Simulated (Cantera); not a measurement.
Source: NASA polynomial tables (part measured, part estimated), evaluated in Cantera. Values are per mole of reaction as written; species without (g) are pure solids or liquids, kept so even where they would boil at 1 bar.

O(g) + Cu ⇌ CuO

```
T (K)  ΔH° (kJ)  ΔS° (J/K)  ΔG° (kJ)  log10 K
-----  --------  ---------  --------  -------
500           …          …         …        …
550           …          …         …        …
600      -405.1     -151.5    -314.2    27.35
650           …          …         …        …
700      -404.7     -150.9    -299.1    22.32
750      -404.4     -150.6    -291.5    20.30
800      -404.2     -150.3    -284.0    18.54
850      -404.0     -150.0    -276.5    16.99
900           …          …         …        …
```

### Question
Complete the blanks.

### Answer

- 500, ΔH° (kJ): -405.3
- 500, ΔS° (J/K): -152.0
- 500, ΔG° (kJ): -329.3
- 500, log10 K: 34.41
- 550, ΔH° (kJ): -405.2
- 550, ΔS° (J/K): -151.7
- 550, ΔG° (kJ): -321.8
- 550, log10 K: 30.56
- 650, ΔH° (kJ): -404.9
- 650, ΔS° (J/K): -151.2
- 650, ΔG° (kJ): -306.6
- 650, log10 K: 24.64
- 900, ΔH° (kJ): -403.7
- 900, ΔS° (J/K): -149.7
- 900, ΔG° (kJ): -269.0
- 900, log10 K: 15.61
